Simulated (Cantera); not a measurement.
Input (Python, Cantera):

```python
import numpy as np
import cantera as ct

gas = ct.Solution("gri30.yaml")
gas.TPX = 1273, 100000, {'CH2O': 0.0026, 'O2': 0.051, 'N2': 1}
reactor = ct.IdealGasConstPressureReactor(gas, energy="off", clone=False)
net = ct.ReactorNet([reactor])
net.rtol, net.atol = 1e-08, 1e-18
show = ['CH2O', 'O2', 'NO2', 'C2H', 'H2O2', 'CO2']
times = np.geomspace(4e-06, 3, 15)

steps = ct.SolutionArray(gas, extra=["t"])
rows = []
print(f"{'t/s':>10s}{'T/K':>9s}{'P/Pa':>11s}" + "".join(f"{s:>11s}" for s in show))
for t in times:
    while net.time < t:
        t_next = net.step()
        steps.append(gas.state, t=t_next)
    rows.append([np.interp(t, steps.t, y) for y in (steps.T, steps.P, *steps(*show).X.T)])
    print(f"{t:10.3e}{rows[-1][0]:9.1f}{rows[-1][1]:11.4g}" + "".join(f"{x:11.3e}" for x in rows[-1][2:]))
rate = np.gradient(steps.T, steps.t)
print("integrator steps:", len(steps.t))
if steps.T.max() > steps.T[0] + 200:
    print(f"time of steepest temperature rise: {steps.t[rate.argmax()]:.4e} s")
gas.TPX = 1273, 100000, {'CH2O': 0.0026, 'O2': 0.051, 'N2': 1}
gas.equilibrate("TP")
print(f"equilibrium (TP): T = {gas.T:.1f} K  " + "  ".join(f"{s} {gas[s].X[0]:.3e}" for s in show))
```

Result:

```
       t/s      T/K       P/Pa       CH2O         O2        NO2        C2H       H2O2        CO2
 4.000e-06   1273.0      1e+05  2.468e-03  4.841e-02  7.662e-25  1.430e-35  3.937e-10  4.228e-15
 1.051e-05   1273.0      1e+05  2.468e-03  4.841e-02  7.250e-23  1.406e-34  2.832e-09  6.230e-14
 2.763e-05   1273.0      1e+05  2.467e-03  4.840e-02  3.895e-21  7.860e-34  1.970e-08  9.266e-13
 7.261e-05   1273.0      1e+05  2.466e-03  4.840e-02  1.295e-19  5.600e-33  1.253e-07  1.713e-11
 1.908e-04   1273.0      1e+05  2.459e-03  4.840e-02  4.542e-18  1.305e-31  7.304e-07  4.841e-10
 5.015e-04   1273.0      1e+05  2.403e-03  4.835e-02  4.046e-16  5.570e-29  5.691e-06  3.425e-08
 1.318e-03   1273.0      1e+05  1.381e-03  4.780e-02  1.979e-13  5.185e-25  4.835e-05  8.737e-06
 3.464e-03   1273.0      1e+05  7.834e-10  4.691e-02  4.385e-12  3.422e-24  8.302e-08  3.105e-04
 9.104e-03   1273.0      1e+05  9.794e-15  4.632e-02  2.218e-10  1.082e-29  4.217e-08  1.545e-03
 2.393e-02   1273.0      1e+05  4.399e-16  4.604e-02  8.218e-10  6.690e-33  1.562e-08  2.216e-03
 6.288e-02   1273.0      1e+05  9.477e-18  4.595e-02  1.570e-09  1.411e-34  3.781e-09  2.422e-03
 1.653e-01   1273.0      1e+05  1.035e-18  4.594e-02  1.547e-09  2.025e-35  7.406e-10  2.462e-03
 4.343e-01   1273.0      1e+05  1.033e-18  4.594e-02  9.315e-10  1.051e-35  1.508e-10  2.467e-03
 1.141e+00   1273.0      1e+05  1.233e-19  4.594e-02  5.705e-10  1.590e-36  4.762e-11  2.468e-03
 3.000e+00   1273.0      1e+05 -2.675e-20  4.594e-02  4.995e-10  3.940e-37  2.677e-11  2.468e-03
integrator steps: 1843
equilibrium (TP): T = 1273.0 K  CH2O 2.987e-25  O2 4.585e-02  NO2 9.644e-07  C2H 2.125e-56  H2O2 2.346e-11  CO2 2.468e-03
```

Cantera simulation using GRI-Mech 3.0 (53 species, 325 reactions); the numbers are that mechanism's predictions, not measurements.
